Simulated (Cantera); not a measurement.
An isothermal, constant-pressure homogeneous reactor starts with 0.700 % C2H6, 0.651 % O2, 98.6 % N2, equivalence ratio 3.8, at 1250 K and 1.01 bar.

Cantera simulation using GRI-Mech 3.0 (53 species, 325 reactions); the numbers are that mechanism's predictions, not measurements.

x: mole fraction; the columns are a selection and need not sum to one.

| t (s) | x C2H6 | x O2 | x H2 | x N2O | x HCN |
|---|---|---|---|---|---|
| 0.000100 | 0.00700 | 0.00651 | 1.06e-6 | <1e-12 | <1e-12 |
| 0.000256 | 0.00697 | 0.00651 | 1.74e-5 | 3.44e-12 | <1e-12 |
| 0.000654 | 0.00668 | 0.00647 | 0.000250 | 6.67e-11 | 3.66e-12 |
| 0.00167 | 0.00513 | 0.00623 | 0.00149 | 3.71e-10 | 1.11e-10 |
| 0.00428 | 0.00156 | … | 0.00494 | 1.37e-9 | 2.29e-9 |
| 0.0109 | 0.000115 | … | 0.00830 | 2.99e-9 | 2.98e-8 |
| 0.0280 | 3.87e-5 | … | 0.00940 | 3.24e-9 | 4.52e-8 |
| 0.0715 | 1.64e-5 | … | 0.00993 | 2.88e-9 | 4.92e-8 |
| 0.183 | 7.21e-6 | … | 0.0102 | 2.24e-9 | 5.03e-8 |
| 0.468 | 3.10e-6 | … | 0.0104 | 1.42e-9 | 5.06e-8 |
| 1.20 | 1.25e-6 | … | 0.0104 | 6.07e-10 | 5.07e-8 |
| 3.06 | 4.89e-7 | … | 0.0105 | 1.09e-10 | 5.08e-8 |
| 7.82 | 2.32e-7 | … | 0.0105 | 4.47e-12 | 5.08e-8 |
| 20.0 | 1.75e-7 | … | 0.0106 | <1e-12 | 5.08e-8 |

Task: Some entries are withheld; supply them.

Result: 
- 0.00428, x O2: 0.00491
- 0.0109, x O2: 0.00186
- 0.0280, x O2: 0.000743
- 0.0715, x O2: 0.000339
- 0.183, x O2: 0.000158
- 0.468, x O2: 7.00e-5
- 1.20, x O2: 2.78e-5
- 3.06, x O2: 9.24e-6
- 7.82, x O2: 2.07e-6
- 20.0, x O2: 1.37e-7
